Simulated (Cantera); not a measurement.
Standard-state values (1 bar) from the NASA 1993 polynomials, evaluated with Cantera. Values are per mole of reaction as written; species without (g) are pure solids or liquids, kept so even where they would boil at 1 bar. VO: taken at fixed stoichiometry.

Between 1450 and 2650 K, where is each reaction favourable under standard conditions?
- 5 VO2(g) = 2 V2O5 + V
- 3 O(g) + 2 VO = V2O5


- 5 VO2(g) = 2 V2O5 + V: ΔG° is -618 kJ at 1450 K and 201 kJ at 2650 K; it changes sign between 2250 and 2450 K. ΔH° is -1491 kJ and ΔS° -639 J/K at 2650 K.
- 3 O(g) + 2 VO = V2O5: ΔG° is -836 kJ at 1450 K and -357 kJ at 2650 K; it stays negative (K > 1). ΔH° is -1490 kJ and ΔS° -428 J/K at 2650 K.
